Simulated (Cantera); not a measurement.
# Dilute partial oxidation

An isothermal, constant-pressure homogeneous reactor starts with C₂H₄ : O₂ : N₂ = 0.0075 : 0.043 : 1 (molar parts), at 1225 K and 405 Torr.

Computed with Cantera and GRI-Mech 3.0 (53 species, 325 reactions). GRI-Mech 3.0 was tuned for natural gas; its chemistry of ethylene as a main component is partial and can be far from experiment. The temperature is held fixed by assumption; the heat of reaction is taken as removed at once.

```tsv
t (s)	x C₂H₄	x O₂	x CO	x HCN	x CH₂	x C₂H₆
0.000700	0.00709	0.0409	2.35e-5	<1e-12	5.66e-9	9.08e-8
0.00173	2.91e-11	0.0242	0.00978	2.47e-8	7.16e-10	<1e-12
0.00428	<1e-12	0.0211	0.00347	1.80e-10	<1e-12	<1e-12
0.0106	<1e-12	0.0199	0.000901	4.66e-12	<1e-12	<1e-12
0.0262	<1e-12	0.0196	0.000189	<1e-12	<1e-12	<1e-12
0.0648	<1e-12	0.0195	3.32e-5	<1e-12	<1e-12	<1e-12
0.160	<1e-12	0.0195	5.01e-6	<1e-12	<1e-12	<1e-12
0.396	<1e-12	0.0195	6.46e-7	<1e-12	<1e-12	<1e-12
0.981	<1e-12	0.0195	7.14e-8	<1e-12	<1e-12	<1e-12
2.43	<1e-12	0.0195	1.13e-8	<1e-12	<1e-12	<1e-12
6.00	<1e-12	0.0195	5.42e-9	<1e-12	<1e-12	<1e-12
```
x: mole fraction; the columns are a selection and need not sum to one.

Equilibrium at this temperature and pressure: C₂H₄ <1e-12, O₂ 0.0195, CO 4.35e-9, HCN <1e-12, CH₂ <1e-12, C₂H₆ <1e-12 (gas phase only).
